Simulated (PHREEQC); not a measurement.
PHREEQC input (ion-association model, phreeqc.dat):

```
SOLUTION 1
  temp 62
  units mmol/kgw
  pH 7 charge
  Cl 15.4
  Li 14
  S(6) 140
  Mn(2) 140
END
```

Output (species under 1e-12 mol/kgw left out):

```
Initial solution 1.

-----------------------------Solution composition------------------------------

	Elements           Molality       Moles

	Cl                1.540e-02   1.540e-02
	Li                1.400e-02   1.400e-02
	Mn(2)             1.400e-01   1.400e-01
	S(6)              1.400e-01   1.400e-01

----------------------------Description of solution----------------------------

                                       pH  =   3.645      Charge balance
                                       pe  =   4.000
    Specific Conductance (µS/cm,  62°C)  = 20477
                        Density (g/cm³)  =   1.00230
                               Volume (L)  =   1.01944
                        Activity of water  =   0.996
                 Ionic strength (mol/kgw)  =   2.560e-01
                       Mass of water (kg)  =   1.000e+00
                 Total alkalinity (eq/kg)  =  -1.400e-03
                       Temperature (°C)  =  62.00
                  Electrical balance (eq)  =   2.232e-12
 Percent error, 100*(Cat-|An|)/(Cat+|An|)  =   0.00
                               Iterations  =  16
                                  Total H  = 1.110138e+02
                                  Total O  = 5.606622e+01

----------------------------Distribution of species----------------------------

                                               Log       Log       Log    mole V
   Species          Molality    Activity  Molality  Activity     Gamma  cm³/mol

   H+              2.917e-04   2.265e-04    -3.535    -3.645    -0.110      0.00
   OH-             7.057e-10   4.726e-10    -9.151    -9.326    -0.174     -3.09
   H2O             5.551e+01   9.961e-01     1.744    -0.002     0.000     18.34
Cl            1.540e-02
   Cl-             1.443e-02   9.814e-03    -1.841    -2.008    -0.167     18.61
   MnCl+           9.651e-04   6.829e-04    -3.015    -3.166    -0.150      1.43
   MnCl2           2.758e-06   2.925e-06    -5.559    -5.534     0.026     56.23
   MnCl3-          1.117e-08   7.907e-09    -7.952    -8.102    -0.150     43.00
Li            1.400e-02
   Li+             1.314e-02   9.571e-03    -1.881    -2.019    -0.138     -1.63
   LiSO4-          8.624e-04   6.103e-04    -3.064    -3.214    -0.150     (0)
Mn(2)         1.400e-01
   MnSO4           7.838e-02   8.314e-02    -1.106    -1.080     0.026     11.85
   Mn+2            6.065e-02   1.708e-02    -1.217    -1.767    -0.550    -17.45
   MnCl+           9.651e-04   6.829e-04    -3.015    -3.166    -0.150      1.43
   MnCl2           2.758e-06   2.925e-06    -5.559    -5.534     0.026     56.23
   MnOH+           3.993e-08   2.825e-08    -7.399    -7.549    -0.150     (0)
   MnCl3-          1.117e-08   7.907e-09    -7.952    -8.102    -0.150     43.00
S(6)          1.400e-01
   MnSO4           7.838e-02   8.314e-02    -1.106    -1.080     0.026     11.85
   SO4-2           5.964e-02   1.461e-02    -1.224    -1.835    -0.611     18.49
   HSO4-           1.108e-03   7.991e-04    -2.955    -3.097    -0.142     41.98
   LiSO4-          8.624e-04   6.103e-04    -3.064    -3.214    -0.150     (0)

------------------------------Saturation indices-------------------------------

  Phase               SI** log IAP   log K(335 K,   1 atm)

  H2(g)           -15.44    -18.58   -3.14  H2
  H2O(g)           -0.67     -0.00    0.67  H2O
  Hausmannite     -21.04     31.85   52.89  Mn3O4
  Manganite       -12.18     13.16   25.34  MnOOH
  O2(g)           -41.53    -44.60   -3.07  O2
  Pyrochroite      -9.68      5.52   15.20  Mn(OH)2
  Pyrolusite      -15.30     20.81   36.11  MnO2:H2O

**For a gas, SI = log10(fugacity). Fugacity = pressure * phi / 1 atm.
  For ideal gases, phi = 1.
```

No solid was allowed to form. Away from 25 °C the constants follow the database's enthalpies or fits; those with neither stay at their 25 °C values. Rows of some solids may be left out of the saturation table. The pe isn't typed and stays at its default of 4, so the indices of metals, sulfur and redox gases mean little. Solids whose constants lack an enthalpy keep their 25 °C log K in the table.
